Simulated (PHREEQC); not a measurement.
Predominance of As at 25 °C: total As 1e-05 mol/kgw, in an inert sodium salt; pH is set by adding NaOH or an inert acid, and the ionic strength runs from 0.010 to 0.15 mol/kgw over the map. No CO2 enters from the air. The second axis is pe, inside the stability field of water, with full redox equilibrium. Solids allowed: Arsenolite, As_native. Others were left out.  Each point names the form that holds most of the As.

Computed with PHREEQC (ion-association model, wateq4f.dat).

Problem. Which form predominates at each of these points? (1) pH 9, pe 7 (Eh 0.41 V); (2) pH 13, pe 2 (Eh 0.12 V); (3) pH 1, pe 10 (Eh 0.59 V); (4) pH 13, pe -4 (Eh -0.24 V); (5) pH 9, pe 3 (Eh 0.18 V); (6) pH 2, pe 5 (Eh 0.30 V).

Solution. (1) HAsO4-2; (2) AsO4-3; (3) H3AsO4 (aq); (4) AsO4-3; (5) HAsO4-2; (6) H3AsO3 (aq).

Phases and species missing from the database can't appear, and slow reactions may keep a real system off this map.
